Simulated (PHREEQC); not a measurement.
Dissolve 0.055 mol NaOH, 0.13 mol NaAlO2 and 4.8e-05 mol Na2CO3 per kg of water at 25 °C. Closed to the air; pH follows from the charge balance.

Computed with PHREEQC (ion-association model, phreeqc.dat).

Q: Give the saturation index SI = log(IAP/K) of Gibbsite (Al(OH)3), Al(OH)3(a) (Al(OH)3), before anything precipitates. Which could form?

A: Gibbsite +0.95; Al(OH)3(a) -1.74. Supersaturated: Gibbsite. (pH 12.59.)

A positive SI says that a solid can form, not how fast.
